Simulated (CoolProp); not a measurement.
The fluid at 345.62 K and 2.66 MPa flows at 0.16 m/s in a round tube of 10 mm bore and 15 µm roughness, fully developed (64/Re and Nu = 3.66 if laminar; Colebrook and Gnielinski if turbulent). The same conditions are run with several fluids, on thermodynamics alone (safety and materials aside).

Values from CoolProp's reference Helmholtz-energy equation of state of each fluid (CHF3 (R23): Penoncello 2003; methane: Setzmann 1991; R404A: Lemmon 2003; CH2F2 (R32): Tillner-Roth 1997; dry air: Lemmon 2000). Blends and air are pseudo-pure fits.

Task: Rank CHF3 (R23), methane, R404A, CH2F2 (R32), dry air by Reynolds number, highest first.

Result: R404A (12800), CHF3 (R23) (6720), CH2F2 (R32) (6150), dry air (2040), methane (1870)

```csv
fluid,Darcy friction factor,pressure drop (Pa/m),heat-transfer coefficient (W/(m² K)),mass flow (kg/h)
CHF3 (R23),0.0363,3.45,47.5,3.36
methane,0.0342,0.667,15.6,0.689
R404A,0.0314,5.38,105,6.05
CH2F2 (R32),0.0370,2.91,52.5,2.77
dry air,0.0314,1.08,11.2,1.21
```

Transport values come from each fluid's own correlations; those of CH2F2 (R32) are estimates that may be off by 10 % or more.
